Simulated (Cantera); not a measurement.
**Equilibrium for metals in furnace atmospheres: Al + NH3 + CO**

Input: 1 mol Al, 3.6 mol NH3, 2.5 mol CO, equilibrated at 13.3 mbar.

These are equilibrium values from Cantera (NASA tables, ideal gas, pure condensed phases), not measurements of a reactor. Candidate condensed phases: Al, AlN, Al2O3, C, C6H6, C7H8, C8H18, H2O; 148 gas species. Rates play no part.

```
T (K)   x H2   x N2    x CO     x H2O     x CO2     x CH4  n Al2O3(s)  n C(graphite)
-----  -----  -----  ------  --------  --------  --------  ----------  -------------
775    0.644  0.231  0.0707    0.0274    0.0152    0.0113       0.500           1.74
825    0.652  0.224   0.101    0.0111   0.00616   0.00513       0.500           1.60
875    0.655  0.221   0.115   0.00410   0.00190   0.00250       0.500           1.53
925    0.657  0.220   0.120   0.00156  0.000574   0.00130       0.500           1.51
975    0.657  0.220   0.121  0.000638  0.000188  0.000724       0.500           1.50
1025   0.658  0.220   0.122  0.000283   6.78e-5  0.000424       0.500           1.50
1075   0.658  0.220   0.122  0.000135   2.69e-5  0.000260       0.500           1.50
1125   0.658  0.220   0.122   6.88e-5   1.16e-5  0.000167       0.500           1.50
1175   0.658  0.220   0.122   3.71e-5   5.37e-6  0.000111       0.500           1.50
1225   0.658  0.220   0.122   2.10e-5   2.65e-6   7.59e-5       0.500           1.50
1275   0.658  0.219   0.122   1.25e-5   1.39e-6   5.36e-5       0.500           1.50
1325   0.658  0.219   0.122   7.70e-6   7.66e-7   3.88e-5       0.500           1.50
1375   0.658  0.219   0.122   4.93e-6   4.41e-7   2.88e-5       0.500           1.50
1425   0.658  0.219   0.122   3.25e-6   2.65e-7   2.18e-5       0.500           1.50
```
x: gas mole fraction; n: condensed amount in mol.

From 775 K to 1425 K the condensed part is Al2O3(s) + C(graphite).
